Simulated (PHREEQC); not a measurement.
# Copper plating or etch bath: an equilibrium model

Solution (66 °C): 0.063 mol CuCl2, 0.081 mol HBF4 and 0.002 mol H3BO3 per kg of water. Closed to the air; pH follows from the charge balance.

The numbers come from PHREEQC with the ion-association model, wateq4f.dat.

Problem. Give the saturation index SI = log(IAP/K) of Tenorite (CuO), CuF2:2H2O (CuF2:2H2O), before anything precipitates. Which could form?

Solution. Tenorite -5.73; CuF2:2H2O -4.86. All of them are undersaturated. (pH 1.23.)

At this temperature some constants are extrapolated from 25 °C, and those without enthalpy data are left unchanged. Real BF4- forms and hydrolyses slowly; the run takes it at equilibrium.
